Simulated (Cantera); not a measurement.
Standard-state values (1 bar) from the NASA 1993 polynomials, evaluated with Cantera. Values are per mole of reaction as written; species without (g) are pure solids or liquids, kept so even where they would boil at 1 bar. TiO: taken at fixed stoichiometry.

TiCl4(g) + O(g) + TiO ⇌ 2 TiOCl2(g), with ΔH° = -34.5 kJ and ΔS° = 91.2 J/K at 300 K.

Problem. How far is the shortcut ΔG° ≈ ΔH°(300 K) − T·ΔS°(300 K) from the full temperature-dependent value at 400, 450, 500, 550, 600, 650, 700, 750, 800 K?

Solution. 
```json
[
 {"T (K)": "400", "shortcut (kJ)": "-70.9", "full (kJ)": "-70.7", "difference (kJ)": "-0.2", "difference in log10 K": "0.03"},
 {"T (K)": "450", "shortcut (kJ)": "-75.5", "full (kJ)": "-75.0", "difference (kJ)": "-0.5", "difference in log10 K": "0.05"},
 {"T (K)": "500", "shortcut (kJ)": "-80.1", "full (kJ)": "-79.3", "difference (kJ)": "-0.8", "difference in log10 K": "0.09"},
 {"T (K)": "550", "shortcut (kJ)": "-84.6", "full (kJ)": "-83.4", "difference (kJ)": "-1.2", "difference in log10 K": "0.12"},
 {"T (K)": "600", "shortcut (kJ)": "-89.2", "full (kJ)": "-87.4", "difference (kJ)": "-1.7", "difference in log10 K": "0.15"},
 {"T (K)": "650", "shortcut (kJ)": "-93.7", "full (kJ)": "-91.4", "difference (kJ)": "-2.3", "difference in log10 K": "0.19"},
 {"T (K)": "700", "shortcut (kJ)": "-98.3", "full (kJ)": "-95.3", "difference (kJ)": "-3.0", "difference in log10 K": "0.22"},
 {"T (K)": "750", "shortcut (kJ)": "-102.9", "full (kJ)": "-99.2", "difference (kJ)": "-3.7", "difference in log10 K": "0.26"},
 {"T (K)": "800", "shortcut (kJ)": "-107.4", "full (kJ)": "-102.9", "difference (kJ)": "-4.5", "difference in log10 K": "0.29"}
]
```
The shortcut ignores the heat-capacity change of the reaction.
